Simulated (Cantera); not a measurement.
Charge: 1 mol CHF₃, 0.016 mol HCl, 1.3 mol H₂, equilibrated at 38.0 Pa.

These are equilibrium values from Cantera (NASA tables, ideal gas, pure condensed phases), not measurements of a reactor. Candidate condensed phases: C, C₆H₆, C₇H₈, C₈H₁₈; 118 gas species. Kinetics and transport are ignored. All values below are at 2223 K.

Base state: HF 0.868, H 0.0745, H₂ 0.0513, Cl 0.00238, HCl 0.00226, F 0.00117, C₂H₂ (acetylene) 0.000149, CF 1.45e-5 (mole fractions); condensed: C(graphite).

**Question.** What changes in the equilibrium state with this change: pressure from 38.0 Pa to 3.80 mbar?

**Answer.** 
```
species            before     after
----------------  -------  --------
HF                  0.868     0.891
H₂                 0.0513    0.0753
H                  0.0745    0.0285
C₃                1.01e-5   1.01e-6
F                 0.00117  0.000313
CF                1.45e-5   3.89e-6
Cl                0.00238   0.00102
HCl               0.00226   0.00373
C(graphite), mol    0.999     0.998
```
